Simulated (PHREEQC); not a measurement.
Dissolve 0.0075 mol/kgw Cu(NO3)2 and 0.00025 mol/kgw H2SO4 at 20 °C. It is in equilibrium with CO2 at log p = -2 (atm). Otherwise closed; pH follows from the charge balance.

The numbers come from PHREEQC with the ion-association model, phreeqc.dat.

Each row changes one thing in this solution. Precipitation was switched off in this run.

```
case                                                  pH  SO4-2 (mol/kgw)  HSO4- (mol/kgw)  HCO3- (mol/kgw)
--------------------------------------------------  ----  ---------------  ---------------  ---------------
as made                                             3.36         0.000166          4.19e-6          4.24e-7
Cu(NO3)2 from 0.0075 to 0.00675 mol/kgw             3.35       (withheld)       (withheld)       (withheld)
Cu(NO3)2 from 0.0075 to 0.00825 mol/kgw             3.36         0.000163          4.04e-6          4.28e-7
H2SO4 from 0.00025 to 5e-05 mol/kgw                 4.02          3.35e-5          1.82e-7          1.97e-6
diluted 5-fold with water                           4.02          4.26e-5          2.89e-7          1.81e-6
H2SO4 from 0.00025 to 2.5e-05 mol/kgw               4.26          1.68e-5          5.33e-8          3.37e-6
Cu(NO3)2 replaced by Sr(NO3)2 at the same molality  3.36         0.000170       (withheld)          4.25e-7
0.00023 mol/kgw Na2SO4 added                        3.36       (withheld)          8.00e-6          4.28e-7
```

Task: What belongs in the gaps?

Result: 
- Cu(NO3)2 from 0.0075 to 0.00675 mol/kgw, SO4-2 (mol/kgw): 0.000169
- Cu(NO3)2 from 0.0075 to 0.00675 mol/kgw, HSO4- (mol/kgw): 4.36e-6
- Cu(NO3)2 from 0.0075 to 0.00675 mol/kgw, HCO3- (mol/kgw): 4.20e-7
- Cu(NO3)2 replaced by Sr(NO3)2 at the same molality, HSO4- (mol/kgw): 4.29e-6
- 0.00023 mol/kgw Na2SO4 added, SO4-2 (mol/kgw): 0.000321

Some of these states are supersaturated (in Celestite, for instance).
